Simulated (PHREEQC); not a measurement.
Predominance of As at 40 °C: total As 0.003 mol/kgw, in an inert sodium salt; pH is set by adding NaOH or an inert acid, and the ionic strength runs from 0.0100 to 0.47 mol/kgw over the map. No CO2 enters from the air. The second axis is pe, inside the stability field of water, with full redox equilibrium. The run lets Arsenolite, As_native precipitate or redissolve, and no other solid.  Each point names the form that holds most of the As.

All values are PHREEQC results (ion-association model, wateq4f.dat), not measurements.

At pe = -1, how does the predominant form change with pH (grid from 2 to 13, step 1)?

As_native (solid) at pH 2 to 3; H3AsO3 (aq) at pH 4 to 7; HAsO4-2 at pH 8 to 11; AsO4-3 at pH 12 to 13.

At pe = 11, how does the predominant form change with pH (grid from 1 to 8, step 1)?

H3AsO4 (aq) at pH 1 to 2; H2AsO4- at pH 3 to 6; HAsO4-2 at pH 7 to 8.

Phases and species missing from the database can't appear, and slow reactions may keep a real system off this map. At this temperature some constants are extrapolated from 25 °C, and those without enthalpy data are left unchanged.
